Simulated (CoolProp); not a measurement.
A single-stage vapour-compression cycle with the fluid: evaporating at 282.15 K (dew point), condensing at 338.15 K (bubble point), superheat 10 K, subcooling 8 K, compressor efficiency 0.65, no pressure losses. The same conditions are run with several fluids, on thermodynamics alone (safety and materials aside).

The numbers come from the reference Helmholtz-energy equation of state of each fluid (R1234ze(Z): Akasaka 2019; R245fa: Akasaka 2015; n-pentane: Thol 2019; R124: de Vries 1995; isohexane: Lemmon 2006) in CoolProp.

```json
[
 {"fluid": "R1234ze(Z)", "cooling COP": "(withheld)", "pressure ratio": "6.00", "discharge temperature (K)": "367.4", "refrigerating effect (kJ/kg)": "(withheld)", "volumetric capacity (kJ/m³)": "780"},
 {"fluid": "R245fa", "cooling COP": "2.70", "pressure ratio": "6.73", "discharge temperature (K)": "358.0", "refrigerating effect (kJ/kg)": "(withheld)", "volumetric capacity (kJ/m³)": "(withheld)"},
 {"fluid": "n-pentane", "cooling COP": "2.76", "pressure ratio": "6.81", "discharge temperature (K)": "(withheld)", "refrigerating effect (kJ/kg)": "282", "volumetric capacity (kJ/m³)": "309"},
 {"fluid": "R124", "cooling COP": "2.58", "pressure ratio": "4.97", "discharge temperature (K)": "358.7", "refrigerating effect (kJ/kg)": "107", "volumetric capacity (kJ/m³)": "(withheld)"},
 {"fluid": "isohexane", "cooling COP": "2.76", "pressure ratio": "8.45", "discharge temperature (K)": "349.2", "refrigerating effect (kJ/kg)": "264", "volumetric capacity (kJ/m³)": "(withheld)"}
]
```

### Question
What belongs in the gaps?

### Answer

- R1234ze(Z), cooling COP: 2.75
- R1234ze(Z), refrigerating effect (kJ/kg): 161
- R245fa, refrigerating effect (kJ/kg): 144
- R245fa, volumetric capacity (kJ/m³): 650
- n-pentane, discharge temperature (K): 353.8
- R124, volumetric capacity (kJ/m³): 1460
- isohexane, volumetric capacity (kJ/m³): 132
